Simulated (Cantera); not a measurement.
Source: NASA polynomial tables (part measured, part estimated), evaluated in Cantera. Values are per mole of reaction as written; species without (g) are pure solids or liquids, kept so even where they would boil at 1 bar.

2 F2(g) + 2 SrO = O2(g) + 2 SrF2

```tsv
T (K)	ΔH° (kJ)	ΔS° (J/K)	ΔG° (kJ)	log10 K
300	-1250.6	-146.7	-1206.6	210.09
673	-1244.9	-134.2	-1154.6	89.61
773	[?]	[?]	[?]	[?]
873	-1242.3	-130.7	-1128.2	67.50
973	-1240.9	-129.2	-1115.2	59.87
1073	-1239.2	-127.6	-1102.3	53.66
1173	-1236.1	-124.8	-1089.7	48.52
1273	[?]	[?]	[?]	[?]
```

**Question.** Complete the blanks.

**Answer.** 
- 773, ΔH° (kJ): -1243.6
- 773, ΔS° (J/K): -132.3
- 773, ΔG° (kJ): -1141.3
- 773, log10 K: 77.12
- 1273, ΔH° (kJ): -1230.5
- 1273, ΔS° (J/K): -120.3
- 1273, ΔG° (kJ): -1077.4
- 1273, log10 K: 44.21
